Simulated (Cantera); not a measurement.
## Reactions in the system H-Nb-O

Source: NASA polynomial tables (part measured, part estimated), evaluated in Cantera. Values are per mole of reaction as written; species without (g) are pure solids or liquids, kept so even where they would boil at 1 bar. NbO: taken at fixed stoichiometry.

4 NbO2(g) + 2 OH(g) = H2(g) + 2 Nb2O5

```csv
T (K),ΔH° (kJ),ΔS° (J/K),ΔG° (kJ),log10 K,condensed phases
300,-3077.7,-1053.4,-2761.7,480.84,Nb2O5(s)
1550,-2964.2,-913.8,-1547.8,52.16,Nb2O5(s)
1700,-2949.0,-904.4,-1411.5,43.37,Nb2O5(s)
1850,-2717.5,-774.8,-1284.2,36.26,Nb2O5(l)
2000,-2684.6,-757.7,-1169.3,30.54,Nb2O5(l)
2150,-2651.8,-741.9,-1056.8,25.68,Nb2O5(l)
2300,-2619.2,-727.2,-946.6,21.50,Nb2O5(l)
2450,-2586.6,-713.5,-838.6,17.88,Nb2O5(l)
2600,-2554.1,-700.6,-732.6,14.72,Nb2O5(l)
2750,-2521.6,-688.5,-628.4,11.94,Nb2O5(l)
2900,-2489.2,-677.0,-526.0,9.47,Nb2O5(l)
```

Nb + H2O(g) = H2(g) + NbO

```csv
T (K),ΔH° (kJ),ΔS° (J/K),ΔG° (kJ),log10 K,condensed phases
300,-177.8,-48.5,-163.3,28.43,"Nb(s), NbO(s)"
1550,-162.1,-27.3,-119.7,4.03,"Nb(s), NbO(s)"
1700,-160.5,-26.4,-115.7,3.56,"Nb(s), NbO(s)"
1850,-158.9,-25.5,-111.8,3.16,"Nb(s), NbO(s)"
2000,-157.5,-24.7,-108.1,2.82,"Nb(s), NbO(s)"
2150,-156.0,-24.0,-104.4,2.54,"Nb(s), NbO(s)"
2300,-69.3,15.2,-104.3,2.37,"Nb(s), NbO(l)"
2450,-68.3,15.7,-106.6,2.27,"Nb(s), NbO(l)"
2600,-67.6,15.9,-109.0,2.19,"Nb(s), NbO(l)"
2750,-67.3,16.0,-111.4,2.12,"Nb(s), NbO(l)"
2900,-92.8,6.8,-112.4,2.02,"Nb(l), NbO(l)"
```
